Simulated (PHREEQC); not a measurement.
Predominance of As at 25 °C: total As 7e-05 mol/kgw, C(4) 0.094, in an inert sodium salt; pH is set by adding NaOH or an inert acid, and the ionic strength runs from 0.28 to 0.51 mol/kgw over the map. No CO2 enters from the air. The second axis is pe, inside the stability field of water, with full redox equilibrium; C(-4) is shut off. Solids allowed: Arsenolite, As_native. Others were left out.  Each point names the form that holds most of the As.

The numbers come from PHREEQC with the ion-association model, wateq4f.dat.

**Question.** Which form predominates at each of these points? (1) pH 5, pe 7 (Eh 0.41 V); (2) pH 13, pe -7 (Eh -0.41 V); (3) pH 1, pe 18 (Eh 1.06 V); (4) pH 5, pe 8 (Eh 0.47 V); (5) pH 1, pe 0 (Eh 0.00 V); (6) pH 1, pe 17 (Eh 1.01 V); (7) pH 1, pe 5 (Eh 0.30 V).

**Answer.** (1) H2AsO4-; (2) AsO4-3; (3) H3AsO4 (aq); (4) H2AsO4-; (5) As_native (solid); (6) H3AsO4 (aq); (7) H3AsO3 (aq).

Phases and species missing from the database can't appear, and slow reactions may keep a real system off this map.
